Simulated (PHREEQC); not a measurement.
PHREEQC input (ion-association model, phreeqc.dat):

```
SOLUTION 1
  temp 25
  units mol/kgw
  pH 7 charge
  Na 0.2602
  Si 0.0051
  P 0.0049
  K 0.0147
END
```

Output (species under 1e-08 mol/kgw left out):

```
Initial solution 1.

-----------------------------Solution composition------------------------------

	Elements           Molality       Moles

	K                 1.470e-02   1.470e-02
	Na                2.602e-01   2.602e-01
	P                 4.900e-03   4.900e-03
	Si                5.100e-03   5.100e-03

----------------------------Description of solution----------------------------

                                       pH  =  13.229      Charge balance
                                       pe  =   4.000
    Specific Conductance (µS/cm,  25°C)  = 48888
                        Density (g/cm³)  =   1.00975
                               Volume (L)  =   1.00201
                        Activity of water  =   0.991
                 Ionic strength (mol/kgw)  =   2.932e-01
                       Mass of water (kg)  =   1.000e+00
                 Total alkalinity (eq/kg)  =   2.700e-01
                       Temperature (°C)  =  25.00
                  Electrical balance (eq)  =  -1.200e-13
 Percent error, 100*(Cat-|An|)/(Cat+|An|)  =  -0.00
                               Iterations  =  12
                                  Total H  = 1.112754e+02
                                  Total O  = 5.579762e+01

----------------------------Distribution of species----------------------------

                                               Log       Log       Log    mole V
   Species          Molality    Activity  Molality  Activity     Gamma  cm³/mol

   OH-             2.514e-01   1.699e-01    -0.600    -0.770    -0.170     -3.31
   H2O             5.551e+01   9.909e-01     1.744    -0.004     0.000     18.07
K             1.470e-02
   K+              1.470e-02   1.003e-02    -1.833    -1.999    -0.166      9.42
   KHPO4-          6.008e-07   4.344e-07    -6.221    -6.362    -0.141     38.92
Na            2.602e-01
   Na+             2.602e-01   1.902e-01    -0.585    -0.721    -0.136     -0.82
   NaHPO4-         1.139e-05   8.235e-06    -4.943    -5.084    -0.141     54.47
P             4.900e-03
   PO4-3           4.803e-03   1.695e-04    -2.319    -3.771    -1.452    -19.20
   HPO4-2          8.532e-05   2.220e-05    -4.069    -4.654    -0.585      8.63
   NaHPO4-         1.139e-05   8.235e-06    -4.943    -5.084    -0.141     54.47
   KHPO4-          6.008e-07   4.344e-07    -6.221    -6.362    -0.141     38.92
Si            5.100e-03
   H2SiO4-2        3.795e-03   1.037e-03    -2.421    -2.984    -0.563     (0)
   H3SiO4-         1.305e-03   8.999e-04    -2.884    -3.046    -0.161     28.45
   H4SiO4          3.368e-07   3.603e-07    -6.473    -6.443     0.029     52.08

------------------------------Saturation indices-------------------------------

  Phase               SI** log IAP   log K(298 K,   1 atm)

  Chalcedony       -2.88     -6.44   -3.55  SiO2
  H2(g)           -34.51    -37.61   -3.10  H2
  H2O(g)           -1.51     -0.00    1.50  H2O
  O2(g)           -14.28    -17.17   -2.89  O2
  Quartz           -2.45     -6.44   -3.98  SiO2
  SiO2(a)          -3.72     -6.44   -2.71  SiO2

**For a gas, SI = log10(fugacity). Fugacity = pressure * phi / 1 atm.
  For ideal gases, phi = 1.
```

This is a speciation only: nothing precipitates in the calculation. Rows of some solids may be left out of the saturation table. The pe isn't typed and stays at its default of 4, so the indices of metals, sulfur and redox gases mean little.
